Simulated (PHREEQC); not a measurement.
Part of a PHREEQC output (ion-association model, phreeqc.dat) (species under 1e-09 mol/kgw left out):

```
Initial solution 1.

-----------------------------Solution composition------------------------------

	Elements           Molality       Moles

	Cl                2.120e-03   2.120e-03
	K                 9.200e-04   9.200e-04
	Li                1.200e-03   1.200e-03
	Na                4.400e-03   4.400e-03
	S(6)              2.200e-03   2.200e-03

----------------------------Description of solution----------------------------

                                       pH  =   6.353      Charge balance
                                       pe  =   4.000
    Specific Conductance (µS/cm,  85°C)  = 2011
                        Density (g/cm³)  =   0.96895
                               Volume (L)  =   1.03249
                        Activity of water  =   1.000
                 Ionic strength (mol/kgw)  =   8.581e-03
                       Mass of water (kg)  =   1.000e+00
                 Total alkalinity (eq/kg)  =  -2.098e-16
                       Temperature (°C)  =  85.00
                  Electrical balance (eq)  =  -3.704e-16
 Percent error, 100*(Cat-|An|)/(Cat+|An|)  =  -0.00
                               Iterations  =   4
                                  Total H  = 1.110124e+02
                                  Total O  = 5.551502e+01

----------------------------Distribution of species----------------------------

                                               Log       Log       Log    mole V
   Species          Molality    Activity  Molality  Activity     Gamma  cm³/mol

   OH-             8.057e-07   7.210e-07    -6.094    -6.142    -0.048     -4.81
   H+              4.889e-07   4.441e-07    -6.311    -6.353    -0.042      0.00
   H2O             5.551e+01   9.998e-01     1.744    -0.000     0.000     18.60
Cl            2.120e-03
   Cl-             2.120e-03   1.899e-03    -2.674    -2.722    -0.048     17.20
K             9.200e-04
   K+              8.991e-04   8.048e-04    -3.046    -3.094    -0.048     10.05
   KSO4-           2.088e-05   1.879e-05    -4.680    -4.726    -0.046     33.82
Li            1.200e-03
   Li+             1.193e-03   1.075e-03    -2.923    -2.969    -0.045     -2.63
   LiSO4-          7.256e-06   6.523e-06    -5.139    -5.186    -0.046     (0)
Na            4.400e-03
   Na+             4.358e-03   3.914e-03    -2.361    -2.407    -0.047      0.24
   NaSO4-          4.157e-05   3.741e-05    -4.381    -4.427    -0.046      8.90
S(6)          2.200e-03
   SO4-2           2.130e-03   1.390e-03    -2.672    -2.857    -0.185     14.93
   NaSO4-          4.157e-05   3.741e-05    -4.381    -4.427    -0.046      8.90
   KSO4-           2.088e-05   1.879e-05    -4.680    -4.726    -0.046     33.82
   LiSO4-          7.256e-06   6.523e-06    -5.139    -5.186    -0.046     (0)
   HSO4-           3.168e-07   2.840e-07    -6.499    -6.547    -0.048     41.27

------------------------------Saturation indices-------------------------------

  Phase               SI** log IAP   log K(358 K,   1 atm)

  H2(g)           -20.95    -24.07   -3.12  H2
  H2O(g)           -0.25     -0.00    0.25  H2O
  Halite           -6.74     -5.13    1.61  NaCl
  O2(g)           -25.01    -28.12   -3.11  O2
  Sylvite          -6.97     -5.82    1.15  KCl

**For a gas, SI = log10(fugacity). Fugacity = pressure * phi / 1 atm.
  For ideal gases, phi = 1.
```

Problem. What share of the K does its main species hold, and what mean charge does dissolved K carry?

Solution. K+ holds 98 % of the K; over all its species the charge per K is 0.95.

Precipitation was switched off in this run. Complexes and solids missing from the database can't appear. At this temperature some constants are extrapolated from 25 °C, and those without enthalpy data are left unchanged. Rows of some solids may be left out of the saturation table. The pe isn't typed and stays at its default of 4, so the indices of metals, sulfur and redox gases mean little. Solids whose constants lack an enthalpy keep their 25 °C log K in the table.
